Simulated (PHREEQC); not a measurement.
PHREEQC input (ion-association model, phreeqc.dat):

```
SOLUTION 1
  temp 20
  units mg/L
  pH 1.93
  pe 11.4
  Na 193
  K 0.00277
  Ca 411
  Mg 70
  Cl 156
  S(6) 2580 as SO4
  Si 2.37 as SiO2
  Cu(2) 1.12
  Al 1.91
END
```

Output (species under 1e-10 mol/kgw left out):

```
Initial solution 1.

-----------------------------Solution composition------------------------------

	Elements           Molality       Moles

	Al                7.103e-05   7.103e-05
	Ca                1.029e-02   1.029e-02
	Cl                4.415e-03   4.415e-03
	Cu(2)             1.769e-05   1.769e-05
	K                 7.108e-08   7.108e-08
	Mg                2.889e-03   2.889e-03
	Na                8.424e-03   8.424e-03
	S(6)              2.695e-02   2.695e-02
	Si                3.958e-05   3.958e-05

----------------------------Description of solution----------------------------

                                       pH  =   1.930
                                       pe  =  11.400
    Specific Conductance (µS/cm,  20°C)  = 6754
                        Density (g/cm³)  =   1.00118
                               Volume (L)  =   1.00227
                        Activity of water  =   0.999
                 Ionic strength (mol/kgw)  =   6.338e-02
                       Mass of water (kg)  =   1.000e+00
                 Total alkalinity (eq/kg)  =  -2.203e-02
                       Temperature (°C)  =  20.00
                  Electrical balance (eq)  =  -1.250e-03
 Percent error, 100*(Cat-|An|)/(Cat+|An|)  =  -1.55
                               Iterations  =   8
                                  Total H  = 1.110346e+02
                                  Total O  = 5.561417e+01

----------------------------Distribution of species----------------------------

                                               Log       Log       Log    mole V
   Species          Molality    Activity  Molality  Activity     Gamma  cm³/mol

   H+              1.390e-02   1.175e-02    -1.857    -1.930    -0.073      0.00
   H2O             5.551e+01   9.989e-01     1.744    -0.000     0.000     18.05
Al            7.103e-05
   AlSO4+          5.098e-05   4.116e-05    -4.293    -4.385    -0.093     (0)
   Al+3            1.023e-05   2.249e-06    -4.990    -5.648    -0.658    -40.98
   Al(SO4)2-       9.732e-06   7.859e-06    -5.012    -5.105    -0.093     (0)
   AlHSO4+2        9.614e-08   4.116e-08    -7.017    -7.385    -0.368     (0)
   AlOH+2          3.078e-09   1.367e-09    -8.512    -8.864    -0.352    -27.06
Ca            1.029e-02
   Ca+2            6.824e-03   3.048e-03    -2.166    -2.516    -0.350    -17.65
   CaSO4           3.178e-03   3.225e-03    -2.498    -2.492     0.006      7.30
   CaHSO4+         2.874e-04   2.325e-04    -3.541    -3.634    -0.092     (0)
Cl            4.415e-03
   Cl-             4.415e-03   3.532e-03    -2.355    -2.452    -0.097     18.10
   CuCl+           4.804e-08   3.854e-08    -7.318    -7.414    -0.096      2.24
Cu(2)         1.769e-05
   Cu+2            1.139e-05   5.200e-06    -4.943    -5.284    -0.341    -26.05
   CuSO4           6.244e-06   6.336e-06    -5.205    -5.198     0.006     12.42
   CuCl+           4.804e-08   3.854e-08    -7.318    -7.414    -0.096      2.24
K             7.108e-08
   K+              6.842e-08   5.462e-08    -7.165    -7.263    -0.098      9.01
   KSO4-           2.659e-09   2.171e-09    -8.575    -8.663    -0.088     34.16
Mg            2.889e-03
   Mg+2            1.834e-03   8.426e-04    -2.737    -3.074    -0.338    -21.09
   MgSO4           1.056e-03   1.071e-03    -2.976    -2.970     0.006      5.63
Na            8.424e-03
   Na+             8.180e-03   6.648e-03    -2.087    -2.177    -0.090     -1.45
   NaSO4-          2.443e-04   1.994e-04    -3.612    -3.700    -0.088     15.80
S(6)          2.695e-02
   SO4-2           1.426e-02   6.182e-03    -1.846    -2.209    -0.363     14.59
   HSO4-           7.845e-03   6.346e-03    -2.105    -2.198    -0.092     40.10
   CaSO4           3.178e-03   3.225e-03    -2.498    -2.492     0.006      7.30
   MgSO4           1.056e-03   1.071e-03    -2.976    -2.970     0.006      5.63
   CaHSO4+         2.874e-04   2.325e-04    -3.541    -3.634    -0.092     (0)
   NaSO4-          2.443e-04   1.994e-04    -3.612    -3.700    -0.088     15.80
   AlSO4+          5.098e-05   4.116e-05    -4.293    -4.385    -0.093     (0)
   Al(SO4)2-       9.732e-06   7.859e-06    -5.012    -5.105    -0.093     (0)
   CuSO4           6.244e-06   6.336e-06    -5.205    -5.198     0.006     12.42
   AlHSO4+2        9.614e-08   4.116e-08    -7.017    -7.385    -0.368     (0)
   KSO4-           2.659e-09   2.171e-09    -8.575    -8.663    -0.088     34.16
Si            3.958e-05
   H4SiO4          3.958e-05   4.016e-05    -4.403    -4.396     0.006     52.53

------------------------------Saturation indices-------------------------------

  Phase               SI** log IAP   log K(293 K,   1 atm)

  Al(OH)3(a)      -10.99      0.14   11.13  Al(OH)3
  Alunite         -16.28    -17.05   -0.77  KAl3(SO4)2(OH)6
  Anorthite       -33.70    -53.55  -19.86  CaAl2Si2O8
  Ca-Montmorillonite -23.87    -69.62  -45.76  Ca0.165Al2.33Si3.67O10(OH)2
  Chalcedony       -0.78     -4.40   -3.61  SiO2
  Chlorite(14A)   -79.25     -8.98   70.27  Mg5Al2Si3O10(OH)8
  Chrysotile      -39.27     -6.44   32.83  Mg3Si2O5(OH)4
  Gibbsite         -8.25      0.14    8.40  Al(OH)3
  Gypsum           -0.14     -4.73   -4.58  CaSO4:2H2O
  H2(g)           -26.70    -29.79   -3.09  H2
  H2O(g)           -1.63     -0.00    1.63  H2O
  Halite           -6.20     -4.63    1.57  NaCl
  Illite          -30.46    -71.41  -40.95  K0.6Mg0.25Al2.3Si3.5O10(OH)2
  K-mica          -31.54    -18.10   13.45  KAl3Si3O10(OH)2
  Kaolinite       -16.39     -8.51    7.88  Al2Si2O5(OH)4
  O2(g)           -31.59    -34.45   -2.85  O2
  Quartz           -0.34     -4.40   -4.06  SiO2
  Sepiolite       -27.51    -11.62   15.89  Mg2Si3O7.5OH:3H2O
  Sepiolite(d)    -30.28    -11.62   18.66  Mg2Si3O7.5OH:3H2O
  SiO2(a)          -1.64     -4.40   -2.75  SiO2
  Sylvite         -10.59     -9.71    0.87  KCl
  Talc            -37.20    -15.23   21.98  Mg3Si4O10(OH)2

**For a gas, SI = log10(fugacity). Fugacity = pressure * phi / 1 atm.
  For ideal gases, phi = 1.
```

No solid was allowed to form. Complexes and solids missing from the database can't appear. Rows of some solids may be left out of the saturation table.
